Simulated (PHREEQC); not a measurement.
H3PO4 is added in steps, without added water, to 1 kg of water holding 0.08 mol/kgw Pb(NO3)2, 0.046 mol/kgw KBr and 0.0025 mol/kgw Na2SO4, at 25 °C. O2 is buffered at 0.21 atm. CO2 is held at log p = -3.4 (atm). No solid was allowed to form.

Base run: PHREEQC, ion-association model, wateq4f.dat. Each further column changes one thing. The table gives pH.

```csv
H3PO4 added (mol),base,Davies equation for every ion,Debye-Hückel limiting law
0,4.51,4.53,4.42
0.0008906,3.19,3.21,3.32
0.001959,2.87,2.90,3.00
0.00285,2.73,2.76,2.85
0.003741,2.63,2.66,2.74
0.004809,2.54,2.56,2.65
0.0057,2.48,2.51,2.59
```

In at least one series the solution becomes supersaturated in solids that the run did not let form, among them Anglesite, Hxypyromorphite, Larnakite. H3PO4, which wateq4f.dat lacks, is added to it with the constant of phreeqc.dat. The database has no phosphate complexes of Pb.
